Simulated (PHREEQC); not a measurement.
Alkaline etch or developer: speciation

Make-up at 25 °C: 0.0081 mol/kgw NaOH and 1.2e-06 mol/kgw H4SiO4. Closed to the air; pH follows from the charge balance.

All values are PHREEQC results (ion-association model, wateq4f.dat), not measurements.

Q: Give the saturation index SI = log(IAP/K) of Chalcedony (SiO2), Quartz (SiO2), SiO2(a) (SiO2), before anything precipitates. Which could form?

A: Chalcedony -4.48; Quartz -4.05; SiO2(a) -5.32. All of them are undersaturated. (pH 11.87.)
